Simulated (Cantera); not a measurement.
An isothermal, constant-pressure homogeneous reactor starts with 2.58 % C₂H₆, 2.00 % O₂, 95.4 % N₂, equivalence ratio 4.5, at 1600 K and 1.00 bar.

Model: GRI-Mech 3.0 (53 species, 325 reactions), integrated in Cantera. The temperature is held fixed by assumption; the heat of reaction is taken as removed at once.

**Question.** Predict: x(C₂H₆) at 1.00 s; x(CO) at 1.00 s; x(CH₃) at 1.00 s; x(H₂) at 1.00 s.

**Answer.** 
```json
{
  "x(C₂H₆) at 1.00 s": "4.18e-7 (gas-phase equilibrium 7.83e-10)",
  "x(CO) at 1.00 s": "0.0203 (gas-phase equilibrium 0.0374)",
  "x(CH₃) at 1.00 s": "1.20e-5 (gas-phase equilibrium 4.44e-7)",
  "x(H₂) at 1.00 s": "0.0434 (gas-phase equilibrium 0.0666)"
}
```
